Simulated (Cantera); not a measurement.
**Reactions in the system N-O-Zr**

Source: NASA polynomial tables (part measured, part estimated), evaluated in Cantera. Values are per mole of reaction as written; species without (g) are pure solids or liquids, kept so even where they would boil at 1 bar. ZrN: taken at fixed stoichiometry.

2 ZrN + 5 O(g) ⇌ N₂O(g) + 2 ZrO₂

| T (K) | ΔH° (kJ) | ΔS° (J/K) | ΔG° (kJ) | log10 K | condensed phases |
|---|---|---|---|---|---|
| 300 | -2628.8 | -562.6 | -2460.0 | 428.31 | ZrN(s), ZrO₂(monoclinic) |
| 598 | -2635.8 | -579.9 | -2289.1 | 199.94 | ZrN(s), ZrO₂(monoclinic) |
| 798 | -2638.0 | -583.1 | -2172.7 | 142.22 | ZrN(s), ZrO₂(monoclinic) |
| 998 | -2639.0 | -584.2 | -2056.0 | 107.61 | ZrN(s), ZrO₂(monoclinic) |
| 1198 | -2639.4 | -584.6 | -1939.1 | 84.54 | ZrN(s), ZrO₂(monoclinic) |
| 1398 | -2639.4 | -584.6 | -1822.2 | 68.08 | ZrN(s), ZrO₂(monoclinic) |
| 1598 | -2628.6 | -577.2 | -1706.2 | 55.77 | ZrN(s), ZrO₂(tetragonal) |
| 1798 | -2630.8 | -578.6 | -1590.6 | 46.21 | ZrN(s), ZrO₂(tetragonal) |
| 1998 | -2633.5 | -580.0 | -1474.7 | 38.55 | ZrN(s), ZrO₂(tetragonal) |
| 2198 | -2636.7 | -581.5 | -1358.6 | 32.29 | ZrN(s), ZrO₂(tetragonal) |
| 2398 | -2640.3 | -583.1 | -1242.2 | 27.06 | ZrN(s), ZrO₂(tetragonal) |

2 NO₂(g) + 2 Zr ⇌ N₂(g) + 2 ZrO₂(g)

```json
[
 {"T (K)": "300", "ΔH° (kJ)": "-640.8", "ΔS° (J/K)": "181.0", "ΔG° (kJ)": "-695.1", "log10 K": "121.02", "condensed phases": "Zr(α)"},
 {"T (K)": "598", "ΔH° (kJ)": "-642.6", "ΔS° (J/K)": "177.0", "ΔG° (kJ)": "-748.5", "log10 K": "65.38", "condensed phases": "Zr(α)"},
 {"T (K)": "798", "ΔH° (kJ)": "-645.3", "ΔS° (J/K)": "173.1", "ΔG° (kJ)": "-783.5", "log10 K": "51.28", "condensed phases": "Zr(α)"},
 {"T (K)": "998", "ΔH° (kJ)": "-649.3", "ΔS° (J/K)": "168.7", "ΔG° (kJ)": "-817.7", "log10 K": "42.80", "condensed phases": "Zr(α)"},
 {"T (K)": "1198", "ΔH° (kJ)": "-661.9", "ΔS° (J/K)": "157.4", "ΔG° (kJ)": "-850.5", "log10 K": "37.08", "condensed phases": "Zr(β)"},
 {"T (K)": "1398", "ΔH° (kJ)": "-665.9", "ΔS° (J/K)": "154.4", "ΔG° (kJ)": "-881.7", "log10 K": "32.94", "condensed phases": "Zr(β)"},
 {"T (K)": "1598", "ΔH° (kJ)": "-670.5", "ΔS° (J/K)": "151.3", "ΔG° (kJ)": "-912.3", "log10 K": "29.82", "condensed phases": "Zr(β)"},
 {"T (K)": "1798", "ΔH° (kJ)": "-675.8", "ΔS° (J/K)": "148.1", "ΔG° (kJ)": "-942.2", "log10 K": "27.37", "condensed phases": "Zr(β)"},
 {"T (K)": "1998", "ΔH° (kJ)": "-682.1", "ΔS° (J/K)": "144.8", "ΔG° (kJ)": "-971.5", "log10 K": "25.40", "condensed phases": "Zr(β)"},
 {"T (K)": "2198", "ΔH° (kJ)": "-732.1", "ΔS° (J/K)": "121.3", "ΔG° (kJ)": "-998.7", "log10 K": "23.73", "condensed phases": "Zr(l)"},
 {"T (K)": "2398", "ΔH° (kJ)": "-742.1", "ΔS° (J/K)": "116.9", "ΔG° (kJ)": "-1022.5", "log10 K": "22.27", "condensed phases": "Zr(l)"}
]
```

3 NO(g) + 3 Zr ⇌ 3 ZrN + O₃(g)

```json
[
 {"T (K)": "300", "ΔH° (kJ)": "-1227.8", "ΔS° (J/K)": "-393.1", "ΔG° (kJ)": "-1109.8", "log10 K": "193.23", "condensed phases": "Zr(α), ZrN(s)"},
 {"T (K)": "598", "ΔH° (kJ)": "-1224.1", "ΔS° (J/K)": "-385.7", "ΔG° (kJ)": "-993.5", "log10 K": "86.78", "condensed phases": "Zr(α), ZrN(s)"},
 {"T (K)": "798", "ΔH° (kJ)": "-1219.7", "ΔS° (J/K)": "-379.2", "ΔG° (kJ)": "-917.0", "log10 K": "60.02", "condensed phases": "Zr(α), ZrN(s)"},
 {"T (K)": "998", "ΔH° (kJ)": "-1215.7", "ΔS° (J/K)": "-374.8", "ΔG° (kJ)": "-841.6", "log10 K": "44.05", "condensed phases": "Zr(α), ZrN(s)"},
 {"T (K)": "1198", "ΔH° (kJ)": "-1223.6", "ΔS° (J/K)": "-381.6", "ΔG° (kJ)": "-766.4", "log10 K": "33.41", "condensed phases": "Zr(β), ZrN(s)"},
 {"T (K)": "1398", "ΔH° (kJ)": "-1217.6", "ΔS° (J/K)": "-377.1", "ΔG° (kJ)": "-690.5", "log10 K": "25.80", "condensed phases": "Zr(β), ZrN(s)"},
 {"T (K)": "1598", "ΔH° (kJ)": "-1211.3", "ΔS° (J/K)": "-372.8", "ΔG° (kJ)": "-615.5", "log10 K": "20.12", "condensed phases": "Zr(β), ZrN(s)"},
 {"T (K)": "1798", "ΔH° (kJ)": "-1204.5", "ΔS° (J/K)": "-368.8", "ΔG° (kJ)": "-541.3", "log10 K": "15.73", "condensed phases": "Zr(β), ZrN(s)"},
 {"T (K)": "1998", "ΔH° (kJ)": "-1197.4", "ΔS° (J/K)": "-365.1", "ΔG° (kJ)": "-468.0", "log10 K": "12.23", "condensed phases": "Zr(β), ZrN(s)"},
 {"T (K)": "2198", "ΔH° (kJ)": "-1254.0", "ΔS° (J/K)": "-391.7", "ΔG° (kJ)": "-393.1", "log10 K": "9.34", "condensed phases": "Zr(l), ZrN(s)"},
 {"T (K)": "2398", "ΔH° (kJ)": "-1248.8", "ΔS° (J/K)": "-389.4", "ΔG° (kJ)": "-315.0", "log10 K": "6.86", "condensed phases": "Zr(l), ZrN(s)"}
]
```

NO(g) + ZrN ⇌ N₂O(g) + Zr

```csv
T (K),ΔH° (kJ),ΔS° (J/K),ΔG° (kJ),log10 K,condensed phases
300,355.6,9.2,352.8,-61.43,"ZrN(s), Zr(α)"
598,353.9,5.3,350.8,-30.64,"ZrN(s), Zr(α)"
798,353.2,4.3,349.8,-22.90,"ZrN(s), Zr(α)"
998,353.0,4.0,349.0,-18.26,"ZrN(s), Zr(α)"
1198,356.8,7.4,348.0,-15.17,"ZrN(s), Zr(β)"
1398,356.1,6.8,346.5,-12.95,"ZrN(s), Zr(β)"
1598,355.4,6.4,345.2,-11.28,"ZrN(s), Zr(β)"
1798,354.8,6.0,344.0,-9.99,"ZrN(s), Zr(β)"
1998,354.4,5.8,342.8,-8.96,"ZrN(s), Zr(β)"
2198,375.6,15.8,340.9,-8.10,"ZrN(s), Zr(l)"
2398,376.5,16.2,337.7,-7.36,"ZrN(s), Zr(l)"
```
